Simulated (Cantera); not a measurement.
Feed: 1 mol TiO2, 1.8 mol CH4, a varied amount of N2, held at 2548 K and 0.133 bar.

These are equilibrium values from Cantera (NASA tables, ideal gas, pure condensed phases), not measurements of a reactor. Candidate condensed phases: C, C6H6, C7H8, C8H18, H2O, Ti, TiC, TiN, TiO, TiO2, Ti2O3, Ti3O5, Ti4O7; 139 gas species. Mutual solubility and eutectic melting of coexisting phases are not modelled. TiN, TiC, TiO: taken at fixed stoichiometry. Condensed phases not in the tables: solid solutions among these carbides, nitrides and lower oxides. Equilibrium is a limit: real reactors are often held back by kinetics, nucleation or transport.

x: gas mole fraction; n: condensed amount in mol.

```json
[
 {"n(N2) (mol)": "0.36", "x H2": "0.609", "x N2": "0.0218", "x CO": "0.294", "x H": "0.0661", "x Ti": "0.00440", "n TiC(s)": "0.150", "n TiN(s)": "0.475", "n TiO(l)": "0.329"},
 {"n(N2) (mol)": "0.48", "x H2": "0.596", "x N2": "0.0228", "x CO": "0.308", "x H": "0.0654", "x Ti": "0.00431", "n TiC(s)": "0.0386", "n TiN(s)": "0.698", "n TiO(l)": "0.217"},
 {"n(N2) (mol)": "0.64", "x H2": "0.580", "x N2": "0.0423", "x CO": "0.306", "x H": "0.0645", "x Ti": "0.00316", "n TiC(s)": "0", "n TiN(s)": "0.782", "n TiO(l)": "0.178"},
 {"n(N2) (mol)": "0.85", "x H2": "0.560", "x N2": "…", "x CO": "0.296", "x H": "0.0634", "x Ti": "…", "n TiC(s)": "0", "n TiN(s)": "0.787", "n TiO(l)": "0.177"},
 {"n(N2) (mol)": "1.1", "x H2": "0.537", "x N2": "0.111", "x CO": "0.284", "x H": "0.0621", "x Ti": "0.00195", "n TiC(s)": "0", "n TiN(s)": "0.789", "n TiO(l)": "0.175"},
 {"n(N2) (mol)": "1.5", "x H2": "0.504", "x N2": "0.164", "x CO": "0.267", "x H": "0.0601", "x Ti": "0.00161", "n TiC(s)": "0", "n TiN(s)": "0.791", "n TiO(l)": "0.174"},
 {"n(N2) (mol)": "2", "x H2": "0.467", "x N2": "…", "x CO": "0.248", "x H": "0.0579", "x Ti": "…", "n TiC(s)": "0", "n TiN(s)": "0.792", "n TiO(l)": "0.171"},
 {"n(N2) (mol)": "2.6", "x H2": "0.430", "x N2": "0.280", "x CO": "0.229", "x H": "0.0555", "x Ti": "0.00123", "n TiC(s)": "0", "n TiN(s)": "0.793", "n TiO(l)": "0.169"},
 {"n(N2) (mol)": "3.5", "x H2": "0.384", "x N2": "0.354", "x CO": "0.205", "x H": "0.0525", "x Ti": "0.00109", "n TiC(s)": "0", "n TiN(s)": "0.793", "n TiO(l)": "0.165"},
 {"n(N2) (mol)": "4.6", "x H2": "0.339", "x N2": "0.425", "x CO": "0.182", "x H": "0.0493", "x Ti": "0.000998", "n TiC(s)": "0", "n TiN(s)": "0.793", "n TiO(l)": "0.160"},
 {"n(N2) (mol)": "6.2", "x H2": "0.289", "x N2": "0.504", "x CO": "0.156", "x H": "0.0456", "x Ti": "0.000916", "n TiC(s)": "0", "n TiN(s)": "0.793", "n TiO(l)": "0.154"}
]
```

### Question
Some entries are withheld; supply them.

### Answer

- 2, x N2: 0.221
- 2, x Ti: 0.00138
- 0.85, x N2: 0.0750
- 0.85, x Ti: 0.00237
